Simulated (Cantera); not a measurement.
Cantera with NASA thermochemical tables; ideal gases at 1 bar, condensed phases pure. Values are per mole of reaction as written; species without (g) are pure solids or liquids, kept so even where they would boil at 1 bar. VO: taken at fixed stoichiometry.

OH(g) + V2O3 = 2 VO2(g) + H(g), with ΔH° = 932.1 kJ and ΔS° = 363.2 J/K at 300 K.

Question: How far is the shortcut ΔG° ≈ ΔH°(300 K) − T·ΔS°(300 K) from the full temperature-dependent value at 2123, 2223, 2323, 2423, 2523, 2623, 2723, 2823, 2923 K?

Answer: 
```csv
T (K),shortcut (kJ),full (kJ),difference (kJ),difference in log10 K,condensed phases
2123,161.1,241.2,-80.1,1.97,V2O3(s)
2223,124.8,212.7,-88.0,2.07,V2O3(s)
2323,88.4,184.6,-96.1,2.16,V2O3(s)
2423,52.1,160.9,-108.8,2.35,V2O3(l)
2523,15.8,138.3,-122.5,2.54,V2O3(l)
2623,-20.5,116.0,-136.5,2.72,V2O3(l)
2723,-56.8,93.8,-150.7,2.89,V2O3(l)
2823,-93.1,71.9,-165.0,3.05,V2O3(l)
2923,-129.5,50.2,-179.6,3.21,V2O3(l)
```
The shortcut ignores heat capacities and the phase changes listed.
